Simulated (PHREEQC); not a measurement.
Solution (25 °C): 1.8 mol K2CO3, 0.038 mol H3BO3 and 0.079 mol KBr per kg of water. Closed to the air; pH follows from the charge balance.

All values are PHREEQC results (Pitzer model, pitzer.dat), not measurements.

| quantity | before | after |
|---|---|---|
| pH | 11.46 | 12.07 |
| ionic strength (mol/kgw) | 5.44 | 5.47 |
| B(OH)3 (mol/kgw) | 0.000380 | 9.53e-6 |
| B3O3(OH)4- (mol/kgw) | 1.74e-7 | 1.09e-11 |
| CO2 (mol/kgw) | 1.07e-7 | 6.78e-9 |
| SI of Kalicinite (KHCO3) | -1.91 | -2.50 |
| SI of Boric_acid,s (B(OH)3) | -3.84 | -5.44 |

**Question.** What was changed between the two runs?
A. H3BO3 from 0.038 to 0.0038 mol/kgw
B. KBr from 0.079 to 0.395 mol/kgw
C. diluted 5-fold with water

**Answer.** A, H3BO3 from 0.038 to 0.0038 mol/kgw

No solid was allowed to form. In brines, pH and single-ion activities rest on the MacInnes convention.
